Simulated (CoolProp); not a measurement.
Vapour-liquid equilibrium of R134a (1) + CF3OCH3 (HFE-143m) (2) at 0.867 MPa; x and y are mole fractions of (1).

Values from CoolProp's multi-fluid Helmholtz-energy mixture model, Tillner-Roth 1994 and Akasaka 2012; pair parameters Bell 2016.

```
x      bubble temperature (°C)  y at the bubble point  dew temperature at overall composition x (°C)  liquid density (mol/L)
-----  -----------------------  ---------------------  ---------------------------------------------  ----------------------
0.05                      39.4                  0.058                                           39.5                   10.45
0.125                     38.8                  0.143                                           38.9                   10.52
0.2                       38.2                  0.224                                           38.4                   10.60
0.275                     37.7                  0.303                                           37.9                   10.68
0.35                      37.2                  0.380                                           37.4                   10.76
0.425                     36.8                  0.455                                           36.9                   10.84
0.5                       36.3                  0.529                                           36.5                   10.92
0.575                     35.9                  0.602                                           36.1                   11.00
0.65                      35.6                  0.673                                           35.7                   11.08
0.725                     35.2                  0.744                                           35.3                   11.16
0.8                       34.9                  0.814                                           35.0                   11.25
0.875                     34.6                  0.884                                           34.7                   11.33
0.95                      34.4                  0.954                                           34.4                   11.42
```

No azeotrope shows between x = 0.05 and 0.95.

Pair parameters are fitted to limited data, so mixtures are less certain than the pure fluids.
